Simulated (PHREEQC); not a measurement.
# Arsenic or selenium liquor: an equilibrium model

Dissolve 0.01 mol H3AsO3, 0.021 mol H2SO4 and 0.29 mol ZnSO4 per kg of water at 20 °C. It is in equilibrium with CO2 at log p = -3.4 (atm). Otherwise closed; pH follows from the charge balance.

Computed with PHREEQC (ion-association model, wateq4f.dat).

This is a speciation only: nothing precipitates in the calculation.

Task: Estimate the pH, activity of water, ionic strength.

Result: pH 1.91; activity of water 0.993; ionic strength 0.552 mol/kgw.

Task: In which forms is S present?

Result: Zn(SO4)2-2 33 %, ZnSO4 33 %, SO4-2 25 %, HSO4- 8.2 % of the S.
